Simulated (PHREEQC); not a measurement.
Part of a PHREEQC output (Pitzer model, pitzer.dat) (species under 1e-09 mol/kgw left out):

```
Initial solution 1.

-----------------------------Solution composition------------------------------

	Elements           Molality       Moles

	C(4)              9.420e-01   9.420e-01
	Cl                1.900e-01   1.900e-01
	Na                1.392e+00   1.392e+00

----------------------------Description of solution----------------------------

                                       pH  =   9.075      Charge balance
                                       pe  =   4.000
    Specific Conductance (µS/cm,  20°C)  = 67663
                        Density (g/cm³)  =   1.06937
                               Volume (L)  =   1.02485
                        Activity of water  =   0.965
                 Ionic strength (mol/kgw)  =   1.652e+00
                       Mass of water (kg)  =   1.000e+00
                 Total alkalinity (eq/kg)  =   1.202e+00
                       Total CO2 (mol/kg)  =   9.420e-01
                       Temperature (°C)  =  20.00
                  Electrical balance (eq)  =   1.353e-09
 Percent error, 100*(Cat-|An|)/(Cat+|An|)  =   0.00
                               Iterations  =  13
                         Gamma iterations  =   4
                      Osmotic coefficient  =   0.77706
                         Density of water  =   0.99820
                                  Total H  = 1.116935e+02
                                  Total O  = 5.833174e+01

----------------------------Distribution of species----------------------------

                                                    MacInnes  MacInnes
                                MacInnes       Log       Log       Log    mole V
   Species          Molality    Activity  Molality  Activity     Gamma  cm³/mol

   OH-             1.336e-05   7.846e-06    -4.874    -5.105    -0.231     -1.40
   H+              1.658e-09   8.422e-10    -8.780    -9.075    -0.294      0.00
   H2O             5.551e+01   9.653e-01     1.744    -0.015     0.000     18.05
C(4)          9.420e-01
   HCO3-           6.810e-01   3.017e-01    -0.167    -0.520    -0.354     28.40
   CO3-2           2.605e-01   1.473e-02    -0.584    -1.832    -1.248      1.40
   CO2             4.896e-04   6.192e-04    -3.310    -3.208     0.102     34.19
Cl            1.900e-01
   Cl-             1.900e-01   1.096e-01    -0.721    -0.960    -0.239     19.00
Na            1.392e+00
   Na+             1.392e+00   7.869e-01     0.144    -0.104    -0.248     -0.20

------------------------------Saturation indices-------------------------------

  Phase               SI** log IAP   log K(293 K,   1 atm)

  CO2(g)           -1.80     -3.21   -1.41  CO2
  H2O(g)           -1.65     -0.02    1.63  H2O
  Halite           -2.63     -1.06    1.57  NaCl
  Nahcolite        -0.27    -11.01  -10.74  NaHCO3
  Natron           -1.37     -2.19   -0.82  Na2CO3:10H2O
  Trona            -1.70    -13.08  -11.38  Na3H(CO3)2:2H2O

**For a gas, SI = log10(fugacity). Fugacity = pressure * phi / 1 atm.
  For ideal gases, phi = 1.
```

### Question
What share of the C does its main species hold, and what mean charge does dissolved C carry?

### Answer
HCO3- holds 72 % of the C; over all its species the charge per C is -1.28.

Precipitation was switched off in this run. Species that the database lacks are ignored. In brines, pH and single-ion activities rest on the MacInnes convention. Rows of some solids may be left out of the saturation table. The pe isn't typed and stays at its default of 4, so the indices of metals, sulfur and redox gases mean little.
